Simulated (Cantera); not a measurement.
# Premixed flame

A freely propagating, adiabatic, planar premixed flame of CH₄ : O₂ : N₂ = 1 : 1.33 : 5.01 (molar parts), unburnt at 450 K and 760 Torr; mixture-averaged transport, grid criteria slope 0.08 and curve 0.16, no radiation.

Computed with Cantera and GRI-Mech 3.0 (53 species, 325 reactions). Burning velocities carry a grid error of a few per cent, more on coarse grids.

```json
[
 {"z (mm)": "-2.84", "T (K)": "451", "u (m/s)": "0.242", "x CH₄": "0.136", "x O₂": "0.180", "x C₂H₆": "1.23e-7", "x H₂O₂": "3.06e-8", "x CH₂O": "2.24e-7", "x C₂H": "<1e-8"},
 {"z (mm)": "-1.89", "T (K)": "457", "u (m/s)": "0.247", "x CH₄": "0.134", "x O₂": "0.179", "x C₂H₆": "1.56e-6", "x H₂O₂": "2.53e-7", "x CH₂O": "2.51e-6", "x C₂H": "<1e-8"},
 {"z (mm)": "-1.42", "T (K)": "481", "u (m/s)": "0.262", "x CH₄": "0.131", "x O₂": "0.176", "x C₂H₆": "1.18e-5", "x H₂O₂": "1.22e-6", "x CH₂O": "1.67e-5", "x C₂H": "<1e-8"},
 {"z (mm)": "-0.947", "T (K)": "610", "u (m/s)": "0.337", "x CH₄": "0.120", "x O₂": "0.165", "x C₂H₆": "0.000131", "x H₂O₂": "6.39e-6", "x CH₂O": "0.000149", "x C₂H": "<1e-8"},
 {"z (mm)": "-0.473", "T (K)": "1065", "u (m/s)": "0.604", "x CH₄": "0.0814", "x O₂": "0.120", "x C₂H₆": "0.00109", "x H₂O₂": "1.45e-5", "x CH₂O": "0.000809", "x C₂H": "<1e-8"},
 {"z (mm)": "-0.237", "T (K)": "1436", "u (m/s)": "0.826", "x CH₄": "0.0473", "x O₂": "0.0754", "x C₂H₆": "0.00152", "x H₂O₂": "4.70e-6", "x CH₂O": "0.000876", "x C₂H": "<1e-8"},
 {"z (mm)": "0", "T (K)": "1768", "u (m/s)": "1.03", "x CH₄": "0.0163", "x O₂": "0.0298", "x C₂H₆": "0.000368", "x H₂O₂": "8.64e-7", "x CH₂O": "0.000352", "x C₂H": "3.67e-7"},
 {"z (mm)": "0.237", "T (K)": "1923", "u (m/s)": "1.12", "x CH₄": "0.00468", "x O₂": "0.00806", "x C₂H₆": "2.88e-5", "x H₂O₂": "1.95e-7", "x CH₂O": "0.000102", "x C₂H": "1.09e-6"},
 {"z (mm)": "0.473", "T (K)": "1973", "u (m/s)": "1.15", "x CH₄": "0.00213", "x O₂": "0.00222", "x C₂H₆": "4.68e-6", "x H₂O₂": "4.55e-8", "x CH₂O": "3.75e-5", "x C₂H": "9.69e-7"},
 {"z (mm)": "0.947", "T (K)": "1998", "u (m/s)": "1.17", "x CH₄": "0.00112", "x O₂": "0.000272", "x C₂H₆": "6.56e-7", "x H₂O₂": "<1e-8", "x CH₂O": "1.09e-5", "x C₂H": "5.14e-7"},
 {"z (mm)": "1.89", "T (K)": "2007", "u (m/s)": "1.17", "x CH₄": "0.000781", "x O₂": "1.60e-5", "x C₂H₆": "1.32e-7", "x H₂O₂": "<1e-8", "x CH₂O": "3.83e-6", "x C₂H": "2.27e-7"},
 {"z (mm)": "3.79", "T (K)": "2008", "u (m/s)": "1.17", "x CH₄": "0.000575", "x O₂": "6.91e-7", "x C₂H₆": "4.39e-8", "x H₂O₂": "<1e-8", "x CH₂O": "1.96e-6", "x C₂H": "1.13e-7"},
 {"z (mm)": "7.57", "T (K)": "2007", "u (m/s)": "1.17", "x CH₄": "0.000350", "x O₂": "3.27e-7", "x C₂H₆": "1.45e-8", "x H₂O₂": "<1e-8", "x CH₂O": "1.05e-6", "x C₂H": "5.20e-8"}
]
```
x: mole fraction of selected species; z is measured from the peak of heat release.

The laminar burning velocity comes out as 24.1 cm/s and the thermal thickness comes out as 0.947 mm. The peak x(C₂H₆) is 0.00157, the peak x(H₂O₂) is 1.47e-5 and the peak x(CH₂O) is 0.000944. The peak x(C₂H) is 1.11e-6.
